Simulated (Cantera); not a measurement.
## Equilibrium for silicon oxide and oxynitride deposition: SiCl4 + N2O + H2

Charge: 1 mol SiCl4, 0.45 mol N2O, a varied amount of H2, at 0.133 bar.

Method: chemical equilibrium by Gibbs-energy minimisation in Cantera with the NASA 1993 tables (ideal gas, pure condensed phases). Candidate condensed phases: H2O, NH4Cl, Si, SiO2, Si2N2O, Si3N4; 47 gas species. Mutual solubility and eutectic melting of coexisting phases are not modelled. The tables' values for SiCl3 are old estimates. The tables hold silica as quartz up to 1696 K and as liquid above; real silica turns to tridymite and cristobalite and melts near 1996 K. Equilibrium is a limit: real reactors are often held back by kinetics, nucleation or transport.

Question: Map the stable condensed phases over T = 773, 848, 923, 998, 1073, 1148, 1223, 1298, 1373, 1448, 1523, 1598, 1673, 1748 K and n(H2) in mol = 0.52, 0.83, 1.3, 2, 3.2, 5.1, 8, 13.

Answer: 
```
T in K \ n(H2) in mol
         0.52 0.83  1.3    2  3.2  5.1    8   13
   1748     A    A    A    B    B    B    C    C
   1673     A    A    B    B    B    B    C    C
   1598     A    B    B    B    B    B    B    C
   1523     A    B    B    B    B    B    B    C
   1448     B    B    B    B    B    B    B    C
   1373     B    B    B    B    B    B    B    C
   1298     B    B    B    B    B    B    B    C
   1223     B    B    B    B    B    B    B    C
   1148     B    B    B    B    B    B    B    C
   1073     B    B    B    B    B    B    B    C
    998     B    B    B    B    B    B    B    C
    923     B    B    B    B    B    B    C    C
    848     B    B    B    B    B    B    C    C
    773     B    B    B    B    B    B    C    C
```
A: SiO2; B: SiO2 + Si2N2O; C: Si2N2O.
